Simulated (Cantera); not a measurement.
Charge: 1 mol SiC, 0.023 mol H₂O, a varied amount of H₂, at 0.000400 bar.

Equilibrium computed with Cantera from the NASA thermochemical tables; the gas is ideal and each condensed phase is pure. Candidate condensed phases: C, C₆H₆, C₇H₈, C₈H₁₈, H₂O, Si, SiC, SiO₂; 123 gas species. Equilibrium is a limit: real reactors are often held back by kinetics, nucleation or transport.

Stable condensed phases, one row left out:

```
T in K \ n(H₂) in mol
         4.1 5.6 7.5  10  14  18  25  34  45  61  82 110 150
   2223    A   B   B   B   B   B   B   B   B   B   B   B   B
   2123    A   A   A   A   A   A   B   B   B   B   B   B   B
   2023    A   A   A   A   A   A   A   A   A   A   A   B   B
   1923    C   C   C   C   C   C   C   A   A   A   A   A   A
   1723    C   C   C   C   C   C   C   C   C   C   C   C   C
   1623    C   C   C   C   C   C   C   C   C   C   C   C   C
   1523    C   C   C   C   C   C   C   C   C   C   C   C   C
   1423    C   C   C   C   C   C   C   C   C   C   C   C   C
   1323    C   C   C   C   C   C   C   C   C   C   C   C   C
```

A: C + SiC; B: C; C: SiC.

Task: Give the row for 1823 K.

Result: 4.1: SiC; 5.6: SiC; 7.5: SiC; 10: SiC; 14: SiC; 18: SiC; 25: SiC; 34: SiC; 45: SiC; 61: SiC; 82: SiC; 110: SiC; 150: SiC.
